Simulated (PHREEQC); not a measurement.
PHREEQC input (ion-association model, wateq4f.dat):

```
SOLUTION 1
  temp 79
  units mol/kgw
  pH 7 charge
  S(6) 0.081
  Zn 0.081
  Na 0.00087
END
```

Output (species under 1e-08 mol/kgw left out):

```
Initial solution 1.

-----------------------------Solution composition------------------------------

	Elements           Molality       Moles

	Na                8.700e-04   8.700e-04
	S(6)              8.100e-02   8.100e-02
	Zn                8.100e-02   8.100e-02

----------------------------Description of solution----------------------------

                                       pH  =   6.181      Charge balance
                                       pe  =   4.000
                        Activity of water  =   0.998
                 Ionic strength (mol/kgw)  =   1.543e-01
                       Mass of water (kg)  =   1.000e+00
                 Total alkalinity (eq/kg)  =   8.700e-04
                       Temperature (°C)  =  79.00
                  Electrical balance (eq)  =  -5.451e-14
 Percent error, 100*(Cat-|An|)/(Cat+|An|)  =  -0.00
                               Iterations  =   9
                                  Total H  = 1.110133e+02
                                  Total O  = 5.583109e+01

----------------------------Distribution of species----------------------------

                                               Log       Log       Log    mole V
   Species          Molality    Activity  Molality  Activity     Gamma  cm³/mol

   H+              8.345e-07   6.599e-07    -6.079    -6.181    -0.102      0.00
   OH-             5.027e-07   3.536e-07    -6.299    -6.452    -0.153     (0)
   H2O             5.551e+01   9.981e-01     1.744    -0.001     0.000     18.53
Na            8.700e-04
   Na+             8.201e-04   6.015e-04    -3.086    -3.221    -0.135     (0)
   NaSO4-          4.988e-05   3.694e-05    -4.302    -4.432    -0.130     (0)
S(6)          8.100e-02
   ZnSO4           3.553e-02   3.682e-02    -1.449    -1.434     0.015     (0)
   SO4-2           3.211e-02   9.171e-03    -1.493    -2.038    -0.544     (0)
   Zn(SO4)2-2      6.651e-03   1.930e-03    -2.177    -2.714    -0.537     (0)
   NaSO4-          4.988e-05   3.694e-05    -4.302    -4.432    -0.130     (0)
   HSO4-           3.235e-06   2.343e-06    -5.490    -5.630    -0.140     (0)
Zn            8.100e-02
   Zn+2            3.794e-02   1.205e-02    -1.421    -1.919    -0.498     (0)
   ZnSO4           3.553e-02   3.682e-02    -1.449    -1.434     0.015     (0)
   Zn(SO4)2-2      6.651e-03   1.930e-03    -2.177    -2.714    -0.537     (0)
   ZnOH+           8.729e-04   6.407e-04    -3.059    -3.193    -0.134     (0)
   Zn(OH)2         3.348e-07   3.469e-07    -6.475    -6.460     0.015     (0)

------------------------------Saturation indices-------------------------------

  Phase               SI** log IAP   log K(352 K,   1 atm)

  Bianchite        -2.18     -3.96   -1.78  ZnSO4:6H2O
  Goslarite        -2.37     -3.96   -1.59  ZnSO4:7H2O
  H2(g)           -20.36    -23.71   -3.35  H2
  H2O(g)           -0.33     -0.00    0.33  H2O
  Mirabilite       -9.51     -8.49    1.02  Na2SO4:10H2O
  O2(g)           -27.11    -30.21   -3.10  O2
  Thenardite       -8.24     -8.48   -0.24  Na2SO4
  Zincite(c)        1.76     10.44    8.68  ZnO
  Zincosite        -4.81     -3.96    0.85  ZnSO4
  Zn(OH)2-a        -2.01     10.44   12.45  Zn(OH)2
  Zn(OH)2-b        -1.31     10.44   11.75  Zn(OH)2
  Zn(OH)2-c        -1.76     10.44   12.20  Zn(OH)2
  Zn(OH)2-e        -1.06     10.44   11.50  Zn(OH)2
  Zn(OH)2-g        -1.27     10.44   11.71  Zn(OH)2
  Zn2(OH)2SO4      -1.02      6.48    7.50  Zn2(OH)2SO4
  Zn3O(SO4)2       -9.52      2.53   12.05  ZnO:2ZnSO4
  Zn4(OH)6SO4      -1.04     27.36   28.40  Zn4(OH)6SO4
  ZnMetal         -31.54     -9.92   21.62  Zn
  ZnO(a)           -0.87     10.44   11.31  ZnO
  ZnSO4:H2O        -2.19     -3.96   -1.77  ZnSO4:H2O

**For a gas, SI = log10(fugacity). Fugacity = pressure * phi / 1 atm.
  For ideal gases, phi = 1.
```

Precipitation was switched off in this run. Examples of supersaturated solids here: Zincite(c) (slow to form). Others may be too. Constants without temperature data keep their 25 °C values here. Rows of some solids may be left out of the saturation table. The pe isn't typed and stays at its default of 4, so the indices of metals, sulfur and redox gases mean little. Solids whose constants lack an enthalpy keep their 25 °C log K in the table.
